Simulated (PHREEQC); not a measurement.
Part of a PHREEQC output (ion-association model, phreeqc.dat) (species under 1e-09 mol/kgw left out):

```
Initial solution 1.

-----------------------------Solution composition------------------------------

	Elements           Molality       Moles

	C(4)              1.300e-02   1.300e-02
	Li                2.600e-02   2.600e-02
	N(-3)             9.600e-03   9.600e-03

----------------------------Description of solution----------------------------

                                       pH  =  11.192      Charge balance
                                       pe  =   4.000
    Specific Conductance (µS/cm,  20°C)  = 2223
                        Density (g/cm³)  =   0.99919
                               Volume (L)  =   1.00196
                        Activity of water  =   0.999
                 Ionic strength (mol/kgw)  =   3.809e-02
                       Mass of water (kg)  =   1.000e+00
                 Total alkalinity (eq/kg)  =   3.560e-02
                       Total CO2 (mol/kg)  =   1.300e-02
                       Temperature (°C)  =  20.00
                  Electrical balance (eq)  =   1.301e-17
 Percent error, 100*(Cat-|An|)/(Cat+|An|)  =   0.00
                               Iterations  =   9
                                  Total H  = 1.110438e+02
                                  Total O  = 5.554650e+01

----------------------------Distribution of species----------------------------

                                               Log       Log       Log    mole V
   Species          Molality    Activity  Molality  Activity     Gamma  cm³/mol

   OH-             1.281e-03   1.064e-03    -2.892    -2.973    -0.081     -4.14
   H2O             5.551e+01   9.992e-01     1.744    -0.000     0.000     18.05
C(4)          1.300e-02
   CO3-2           1.191e-02   6.057e-03    -1.924    -2.218    -0.293     -5.12
   HCO3-           1.095e-03   9.245e-04    -2.961    -3.034    -0.073     24.52
   CO2             1.420e-08   1.433e-08    -7.848    -7.844     0.004     34.19
Li            2.600e-02
   Li+             2.600e-02   2.206e-02    -1.585    -1.656    -0.071     -1.12
N(-3)         9.600e-03
   NH3             9.413e-03   9.496e-03    -2.026    -2.022     0.004     24.19
   NH4+            1.866e-04   1.534e-04    -3.729    -3.814    -0.085     17.92

------------------------------Saturation indices-------------------------------

  Phase               SI** log IAP   log K(293 K,   1 atm)

  CO2(g)           -6.44     -7.84   -1.41  CO2
  H2(g)           -30.42    -33.51   -3.09  H2
  H2O(g)           -1.63     -0.00    1.63  H2O
  NH3(g)           -3.92     -2.02    1.90  NH3
  O2(g)           -24.14    -27.00   -2.85  O2

**For a gas, SI = log10(fugacity). Fugacity = pressure * phi / 1 atm.
  For ideal gases, phi = 1.
```

Problem. What share of the N does its main species hold, and what mean charge does dissolved N carry?

Solution. NH3 holds 98 % of the N; over all its species the charge per N is 0.02.

Precipitation was switched off in this run. Complexes and solids missing from the database can't appear. Rows of some solids may be left out of the saturation table. The pe isn't typed and stays at its default of 4, so the indices of metals, sulfur and redox gases mean little.
